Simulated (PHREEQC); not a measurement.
Part of a PHREEQC output (ion-association model, wateq4f.dat) (species under 1e-09 mol/kgw left out):

```
Initial solution 1.

-----------------------------Solution composition------------------------------

	Elements           Molality       Moles

	C(4)              1.355e-05   1.355e-05  Equilibrium with CO2(g)
	P                 1.800e-03   1.800e-03
	Se(6)             1.400e-04   1.400e-04

----------------------------Description of solution----------------------------

                                       pH  =   2.781      Charge balance
                                       pe  =   4.000
                        Activity of water  =   1.000
                 Ionic strength (mol/kgw)  =   1.863e-03
                       Mass of water (kg)  =   1.000e+00
                 Total alkalinity (eq/kg)  =  -2.080e-03
                       Total CO2 (mol/kg)  =   1.355e-05
                       Temperature (°C)  =  25.00
                  Electrical balance (eq)  =   2.724e-15
 Percent error, 100*(Cat-|An|)/(Cat+|An|)  =   0.00
                               Iterations  =  10
                                  Total H  = 1.110181e+02
                                  Total O  = 5.551400e+01

----------------------------Distribution of species----------------------------

                                               Log       Log       Log    mole V
   Species          Molality    Activity  Molality  Activity     Gamma  cm³/mol

   H+              1.732e-03   1.656e-03    -2.761    -2.781    -0.020      0.00
   H2O             5.551e+01   9.999e-01     1.744    -0.000     0.000     18.07
C(4)          1.355e-05
   CO2             1.355e-05   1.355e-05    -4.868    -4.868     0.000     (0)
   HCO3-           3.816e-09   3.640e-09    -8.418    -8.439    -0.020     (0)
P             1.800e-03
   H2PO4-          1.460e-03   1.393e-03    -2.836    -2.856    -0.020     (0)
   H3PO4           3.395e-04   3.397e-04    -3.469    -3.469     0.000     (0)
   HPO4-2          6.313e-08   5.224e-08    -7.200    -7.282    -0.082     (0)
Se(6)         1.400e-04
   SeO4-2          1.314e-04   1.085e-04    -3.881    -3.965    -0.083     (0)
   HSeO4-          8.612e-06   8.209e-06    -5.065    -5.086    -0.021     (0)

------------------------------Saturation indices-------------------------------

  Phase               SI** log IAP   log K(298 K,   1 atm)

  CO2(g)           -3.40     -4.87   -1.47  CO2
  H2(g)           -13.56    -16.71   -3.15  H2
  H2O(g)           -1.51     -0.00    1.51  H2O
  O2(g)           -56.06    -58.96   -2.89  O2

**For a gas, SI = log10(fugacity). Fugacity = pressure * phi / 1 atm.
  For ideal gases, phi = 1.
```

Task: What share of the Se does its main species hold, and what mean charge does dissolved Se carry?

Result: SeO4-2 holds 94 % of the Se; over all its species the charge per Se is -1.94.

Precipitation was switched off in this run. H3PO4, which wateq4f.dat lacks, is added to it with the constant of phreeqc.dat. Rows of some solids may be left out of the saturation table. The pe isn't typed and stays at its default of 4, so the indices of metals, sulfur and redox gases mean little.
